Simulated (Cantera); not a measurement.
A Cantera script and its output.

```python
import numpy as np
import cantera as ct

gas = ct.Solution("gri30.yaml")
gas.TPX = 400, 1600000, {'CH4': 1, 'O2': 2.63, 'N2': 9.89}
inlet = ct.Reservoir(gas, clone=True)
gas.equilibrate("HP")  # start burning
reactor = ct.IdealGasConstPressureReactor(gas, energy="on", clone=False)
exhaust = ct.Reservoir(gas, clone=True)
tau = [0.035, 0.017, 0.0084, 0.0041, 0.002, 0.001, 0.0005, 0.00025, 0.00012, 6e-05, 2.9e-05, 1.5e-05][0]
for a, b in ((inlet, reactor), (reactor, exhaust)):
    ct.MassFlowController(a, b, mdot=lambda t: reactor.mass / tau)
net = ct.ReactorNet([reactor])
show = ['CH4', 'O2', 'H2', 'CH2O', 'H2O2', 'H2O', 'H']

rows = []
print(f"{'tau/s':>10s}{'T/K':>9s}" + "".join(f"{s:>11s}" for s in show))
for tau in [0.035, 0.017, 0.0084, 0.0041, 0.002, 0.001, 0.0005, 0.00025, 0.00012, 6e-05, 2.9e-05, 1.5e-05]:
    net.initial_time = 0.0
    net.advance(30 * tau)
    before = gas.X
    net.advance(40 * tau)
    drift = np.max(np.abs(gas.X - before) / (gas.X + 1e-9))
    rows.append([gas.T, *gas[show].X, drift])
    print(f"{tau:10.3e}{gas.T:9.1f}" + "".join(f"{x:11.3e}" for x in gas[show].X))
```

It prints:

```
     tau/s      T/K        CH4         O2         H2       CH2O       H2O2        H2O          H
 3.500e-02   2018.9  3.130e-06  4.635e-02  6.772e-05  3.980e-07  2.652e-07  1.473e-01  4.307e-06
 1.700e-02   2018.3  6.175e-06  4.643e-02  7.786e-05  7.920e-07  2.794e-07  1.473e-01  5.107e-06
 8.400e-03   2017.1  1.166e-05  4.651e-02  9.646e-05  1.515e-06  3.049e-07  1.472e-01  6.660e-06
 4.100e-03   2014.7  2.145e-05  4.663e-02  1.305e-04  2.841e-06  3.508e-07  1.471e-01  9.773e-06
 2.000e-03   2010.7  3.810e-05  4.684e-02  1.892e-04  5.166e-06  4.273e-07  1.468e-01  1.584e-05
 1.000e-03   2004.3  6.487e-05  4.718e-02  2.823e-04  8.997e-06  5.417e-07  1.465e-01  2.687e-05
 5.000e-04   1994.1  1.101e-04  4.777e-02  4.305e-04  1.552e-05  7.104e-07  1.461e-01  4.689e-05
 2.500e-04   1977.6  1.907e-04  4.880e-02  6.638e-04  2.697e-05  9.563e-07  1.454e-01  8.173e-05
 1.200e-04   1947.2  3.676e-04  5.087e-02  1.067e-03  5.074e-05  1.363e-06  1.441e-01  1.415e-04
 6.000e-05   1875.6  9.693e-04  5.636e-02  1.894e-03  1.205e-04  2.334e-06  1.414e-01  2.016e-04
 2.900e-05    400.0  7.396e-02  1.945e-01 -1.150e-17 -4.453e-18 -1.653e-19 -3.673e-16  6.806e-35
 1.500e-05    400.0  7.396e-02  1.945e-01 -2.154e-20 -8.343e-21 -3.098e-22 -6.882e-19  1.769e-36
```

Detailed kinetics in Cantera: GRI-Mech 3.0 (53 species, 325 reactions). The pressure lies above the range GRI-Mech 3.0 was tuned for (to about 10 atm).
